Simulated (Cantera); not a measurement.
Source: NASA polynomial tables (part measured, part estimated), evaluated in Cantera. Values are per mole of reaction as written; species without (g) are pure solids or liquids, kept so even where they would boil at 1 bar.

S + Ni3S2 ⇌ 3 NiS

```json
[
 {"T (K)": "350", "ΔH° (kJ)": "-47.3", "ΔS° (J/K)": "-6.9", "ΔG° (kJ)": "-44.8", "log10 K": "6.69", "condensed phases": "S(s), Ni3S2(s), NiS(s)"},
 {"T (K)": "375", "ΔH° (kJ)": "(withheld)", "ΔS° (J/K)": "(withheld)", "ΔG° (kJ)": "(withheld)", "log10 K": "(withheld)", "condensed phases": "S(s), Ni3S2(s), NiS(s)"},
 {"T (K)": "400", "ΔH° (kJ)": "-49.5", "ΔS° (J/K)": "-12.7", "ΔG° (kJ)": "-44.4", "log10 K": "5.80", "condensed phases": "S(l), Ni3S2(s), NiS(s)"},
 {"T (K)": "425", "ΔH° (kJ)": "-49.8", "ΔS° (J/K)": "-13.4", "ΔG° (kJ)": "-44.1", "log10 K": "5.42", "condensed phases": "S(l), Ni3S2(s), NiS(s)"},
 {"T (K)": "450", "ΔH° (kJ)": "(withheld)", "ΔS° (J/K)": "(withheld)", "ΔG° (kJ)": "(withheld)", "log10 K": "(withheld)", "condensed phases": "S(l), Ni3S2(s), NiS(s)"},
 {"T (K)": "475", "ΔH° (kJ)": "-50.5", "ΔS° (J/K)": "-15.1", "ΔG° (kJ)": "-43.4", "log10 K": "4.77", "condensed phases": "S(l), Ni3S2(s), NiS(s)"},
 {"T (K)": "500", "ΔH° (kJ)": "-50.9", "ΔS° (J/K)": "-15.9", "ΔG° (kJ)": "-43.0", "log10 K": "4.49", "condensed phases": "S(l), Ni3S2(s), NiS(s)"},
 {"T (K)": "525", "ΔH° (kJ)": "(withheld)", "ΔS° (J/K)": "(withheld)", "ΔG° (kJ)": "(withheld)", "log10 K": "(withheld)", "condensed phases": "S(l), Ni3S2(s), NiS(s)"}
]
```

What belongs in the gaps?


- 375, ΔH° (kJ): -47.7
- 375, ΔS° (J/K): -8.0
- 375, ΔG° (kJ): -44.7
- 375, log10 K: 6.22
- 450, ΔH° (kJ): -50.1
- 450, ΔS° (J/K): -14.2
- 450, ΔG° (kJ): -43.7
- 450, log10 K: 5.08
- 525, ΔH° (kJ): -51.3
- 525, ΔS° (J/K): -16.6
- 525, ΔG° (kJ): -42.6
- 525, log10 K: 4.24
